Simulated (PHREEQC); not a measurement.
Part of a PHREEQC output (ion-association model, wateq4f.dat) (species under 1e-09 mol/kgw left out):

```
Initial solution 1.

-----------------------------Solution composition------------------------------

	Elements           Molality       Moles

	Cl                5.800e-01   5.800e-01
	Na                7.600e-02   7.600e-02
	Ni                2.900e-01   2.900e-01
	S(6)              3.800e-02   3.800e-02

----------------------------Description of solution----------------------------

                                       pH  =   5.139      Charge balance
                                       pe  =   4.000
                        Activity of water  =   0.986
                 Ionic strength (mol/kgw)  =   6.889e-01
                       Mass of water (kg)  =   1.000e+00
                 Total alkalinity (eq/kg)  =   4.439e-20
                       Temperature (°C)  =  65.00
                  Electrical balance (eq)  =  -3.671e-15
 Percent error, 100*(Cat-|An|)/(Cat+|An|)  =  -0.00
                               Iterations  =   9
                                  Total H  = 1.110125e+02
                                  Total O  = 5.565823e+01

----------------------------Distribution of species----------------------------

                                               Log       Log       Log    mole V
   Species          Molality    Activity  Molality  Activity     Gamma  cm³/mol

   H+              9.811e-06   7.262e-06    -5.008    -5.139    -0.131      0.00
   OH-             2.787e-08   1.634e-08    -7.555    -7.787    -0.232     (0)
   H2O             5.551e+01   9.856e-01     1.744    -0.006     0.000     18.37
Cl            5.800e-01
   Cl-             4.660e-01   2.797e-01    -0.332    -0.553    -0.222     (0)
   NiCl+           5.032e-02   3.677e-02    -1.298    -1.435    -0.136     (0)
   NiCl2           3.186e-02   3.734e-02    -1.497    -1.428     0.069     (0)
Na            7.600e-02
   Na+             7.499e-02   5.128e-02    -1.125    -1.290    -0.165     (0)
   NaSO4-          1.005e-03   6.597e-04    -2.998    -3.181    -0.183     (0)
Ni            2.900e-01
   Ni+2            1.836e-01   5.234e-02    -0.736    -1.281    -0.545     (0)
   NiCl+           5.032e-02   3.677e-02    -1.298    -1.435    -0.136     (0)
   NiCl2           3.186e-02   3.734e-02    -1.497    -1.428     0.069     (0)
   NiSO4           2.421e-02   2.837e-02    -1.616    -1.547     0.069     (0)
   NiOH+           1.602e-05   1.171e-05    -4.795    -4.932    -0.136     (0)
   Ni(SO4)2-2      8.098e-06   2.309e-06    -5.092    -5.637    -0.545     (0)
S(6)          3.800e-02
   NiSO4           2.421e-02   2.837e-02    -1.616    -1.547     0.069     (0)
   SO4-2           1.276e-02   2.053e-03    -1.894    -2.688    -0.794     (0)
   NaSO4-          1.005e-03   6.597e-04    -2.998    -3.181    -0.183     (0)
   Ni(SO4)2-2      8.098e-06   2.309e-06    -5.092    -5.637    -0.545     (0)
   HSO4-           6.237e-06   3.905e-06    -5.205    -5.408    -0.203     (0)

------------------------------Saturation indices-------------------------------

  Phase               SI** log IAP   log K(338 K,   1 atm)

  Bunsenite        -1.39      8.99   10.38  NiO
  H2(g)           -18.28    -21.58   -3.30  H2
  H2O(g)           -0.60     -0.01    0.60  H2O
  Halite           -3.50     -1.84    1.66  NaCl
  Mirabilite       -5.86     -5.33    0.53  Na2SO4:10H2O
  Morenosite       -1.91     -4.01   -2.11  NiSO4:7H2O
  Ni(OH)2          -4.46      8.98   13.44  Ni(OH)2
  Ni4(OH)6SO4      -9.02     22.98   32.00  Ni4(OH)6SO4
  O2(g)           -34.77    -37.85   -3.08  O2
  Retgersite       -2.06     -4.01   -1.94  NiSO4:6H2O
  Thenardite       -5.04     -5.27   -0.23  Na2SO4

**For a gas, SI = log10(fugacity). Fugacity = pressure * phi / 1 atm.
  For ideal gases, phi = 1.
```

What share of the Ni does its main species hold, and what mean charge does dissolved Ni carry?

Ni+2 holds 63 % of the Ni; over all its species the charge per Ni is 1.44.

Precipitation was switched off in this run. Species that the database lacks are ignored. Away from 25 °C the constants follow the database's enthalpies or fits; those with neither stay at their 25 °C values. Rows of some solids may be left out of the saturation table. The pe isn't typed and stays at its default of 4, so the indices of metals, sulfur and redox gases mean little. Solids whose constants lack an enthalpy keep their 25 °C log K in the table.
